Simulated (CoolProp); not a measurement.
A single-stage vapour-compression cycle with the fluid: evaporating at 248.15 K (dew point), condensing at 313.15 K (bubble point), superheat 10 K, subcooling 0 K, compressor efficiency 0.7, no pressure losses. The same conditions are run with several fluids, on thermodynamics alone (safety and materials aside).

The numbers come from the reference Helmholtz-energy equation of state of each fluid (hydrogen chloride: Thol 2018; R245fa: Akasaka 2015; R236FA: Pan 2012; R143a: Lemmon and Jacobsen 2000; CF3OCH3 (HFE-143m): Akasaka 2012; R142b: Lemmon 2006) in CoolProp.

Rank hydrogen chloride, R245fa, R236FA, R143a, CF3OCH3 (HFE-143m), R142b by cooling COP, highest first.

R142b (2.04), R245fa (2.02), CF3OCH3 (HFE-143m) (1.89), R236FA (1.86), R143a (1.72), hydrogen chloride (1.51)

```
fluid               pressure ratio  discharge temperature (K)  refrigerating effect (kJ/kg)  volumetric capacity (kJ/m³)
------------------  --------------  -------------------------  ----------------------------  ---------------------------
hydrogen chloride             5.18                      458.4                           229                         5690
R245fa                        16.9                      343.7                           142                          132
R236FA                        12.9                      331.1                          99.6                          244
R143a                         7.01                      349.5                           118                         1310
CF3OCH3 (HFE-143m)            9.15                      345.3                           131                          607
R142b                         10.3                      356.2                           157                          381
```
